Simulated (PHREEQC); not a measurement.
Predominance of Fe at 25 °C: total Fe 0.0004 mol/kgw, in an inert sodium salt; pH is set by adding NaOH or an inert acid, and the ionic strength runs from 0.10 to 0.42 mol/kgw over the map. No CO2 enters from the air. The second axis is log10 of total P in mol/kgw; Fe is present as Fe(3), under 0.21 atm of O2. Only these solids could form: Goethite, Strengite.  Each point names the form that holds most of the Fe.

Equilibrium calculation in PHREEQC: ion-association model, wateq4f.dat.

```
log total P | pH from 1 to 9 in steps of 0.67
  -1.2 | D  B  B  B  B  B  A  A  A  A  A  A  A
 -1.62 | D  B  B  B  B  A  A  A  A  A  A  A  A
 -2.03 | D  B  B  B  B  A  A  A  A  A  A  A  A
 -2.45 | D  B  B  B  A  A  A  A  A  A  A  A  A
 -2.87 | D  B  B  A  A  A  A  A  A  A  A  A  A
 -3.28 | D  B  A  A  A  A  A  A  A  A  A  A  A
  -3.7 | C  A  A  A  A  A  A  A  A  A  A  A  A
 -4.12 | C  A  A  A  A  A  A  A  A  A  A  A  A
 -4.53 | C  A  A  A  A  A  A  A  A  A  A  A  A
 -4.95 | C  A  A  A  A  A  A  A  A  A  A  A  A
 -5.37 | C  A  A  A  A  A  A  A  A  A  A  A  A
 -5.78 | C  A  A  A  A  A  A  A  A  A  A  A  A
  -6.2 | C  A  A  A  A  A  A  A  A  A  A  A  A
```

Key: A = Goethite (solid), B = Strengite (solid), C = Fe+3, D = FeH2PO4+2.

Phases and species missing from the database can't appear, and slow reactions may keep a real system off this map. H3PO4, which wateq4f.dat lacks, is added to it with the constant of phreeqc.dat.
